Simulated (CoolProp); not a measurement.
A single-stage vapour-compression cycle with the fluid: evaporating at 223.15 K (dew point), condensing at 258.15 K (bubble point), superheat 10 K, subcooling 8 K, compressor efficiency 0.85, no pressure losses. The same conditions are run with several fluids, on thermodynamics alone (safety and materials aside).

The numbers come from the reference Helmholtz-energy equation of state of each fluid (ammonia: Gao 2020; isobutene: Lemmon 2005; CH2F2 (R32): Tillner-Roth 1997; R1234yf: Lemmon 2022; fluoroethane (R161): Wu 2012; R227EA: Lemmon 2016) in CoolProp.

| fluid | cooling COP | pressure ratio | discharge temperature (K) | refrigerating effect (kJ/kg) | volumetric capacity (kJ/m³) |
|---|---|---|---|---|---|
| ammonia | 4.58 | 5.79 | 370.6 | 1320 | 478 |
| isobutene | 5.03 | 5.70 | 288.2 | 386 | 145 |
| CH2F2 (R32) | 4.71 | 4.43 | 327.6 | 345 | 1060 |
| R1234yf | 5.00 | 4.93 | 277.7 | 166 | 372 |
| fluoroethane (R161) | 4.90 | 4.68 | 306.5 | 395 | 551 |
| R227EA | 4.99 | 5.93 | 269.9 | 124 | 199 |
